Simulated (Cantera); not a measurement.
Cantera with NASA thermochemical tables; ideal gases at 1 bar, condensed phases pure. Values are per mole of reaction as written; species without (g) are pure solids or liquids, kept so even where they would boil at 1 bar. NbO: taken at fixed stoichiometry.

Q: Between 300 and 1698 K, where is each reaction favourable under standard conditions?
- N₂(g) + NbO₂(g) = N₂O(g) + NbO

A: 
- N₂(g) + NbO₂(g) = N₂O(g) + NbO: ΔG° is -79 kJ at 300 K and 179 kJ at 1698 K; it changes sign between 300 and 1473 K. ΔH° is -113 kJ and ΔS° -172 J/K at 1698 K.
